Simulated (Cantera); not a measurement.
A closed system holds: 1 mol Ti(NMe2)4, 0.21 mol CH4, 2.9 mol N2, at 1948 K and 1000 Pa.

These are equilibrium values from Cantera (NASA tables, ideal gas, pure condensed phases), not measurements of a reactor. Candidate condensed phases: C, C6H6, C7H8, C8H18, Ti, TiC, TiN; 93 gas species. The feed counts by its element totals alone. TiC: taken at fixed stoichiometry. Equilibrium is a limit: real reactors are often held back by kinetics, nucleation or transport.

Base state: H2 0.706, N2 0.279, H 0.00949, HCN 0.00530, C2H2 (acetylene) 0.000380, HNC 0.000273 (mole fractions); condensed: C(graphite) + TiC(s).

Q: What changes in the equilibrium state with this change: temperature from 1948 K to 1773 K?

A: 
```tsv
species	before	after
H2	0.706	0.714
N2	0.279	0.281
HCN	0.00530	0.00241
H	0.00949	0.00240
C2H2 (acetylene)	0.000380	9.99e-5
HNC	0.000273	8.59e-5
C(graphite), mol	7.10	7.16
TiC(s), mol	1.00	1.00
```
